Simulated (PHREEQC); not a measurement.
Solution (25 °C): 2.5 mmol/kgw Pb(NO3)2, 0.27 mmol/kgw CaCl2 and 0.0046 mmol/kgw NaF. Closed to the air; pH follows from the charge balance.

All values are PHREEQC results (ion-association model, wateq4f.dat), not measurements.

Question: Give the saturation index SI = log(IAP/K) of Cotunnite (PbCl2), Litharge (PbO), Matlockite (PbClF), Pb(OH)2 (Pb(OH)2), Fluorite (CaF2), before anything precipitates. Which could form?

Answer: Cotunnite -4.69; Litharge -5.04; Matlockite -2.09; Pb(OH)2 -0.47; Fluorite -3.92. All of them are undersaturated. (pH 5.23.)
